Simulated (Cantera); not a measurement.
# Ignition delay

Mixture: C2H4 : O2 : N2 = 1 : 6.38 : 24 (molar parts), at 0.760 bar, adiabatic and at constant volume. Ignition delay is the time to a rise of 400 K.

Computed with Cantera and GRI-Mech 3.0 (53 species, 325 reactions). GRI-Mech 3.0 was tuned for natural gas; its chemistry of ethylene as a main component is partial and can be far from experiment.

| T0 (K) | delay (ms) |
|---|---|
| 1098 | 3.85 |
| 1173 | 0.539 |
| 1248 | 0.218 |
| 1323 | 0.125 |
| 1398 | 0.0824 |
| 1473 | 0.0585 |
| 1548 | 0.0436 |
| 1623 | 0.0337 |

| Property | Value |
|---|---|
| apparent activation energy between 1473 and 1623 K | 73 kJ/mol |
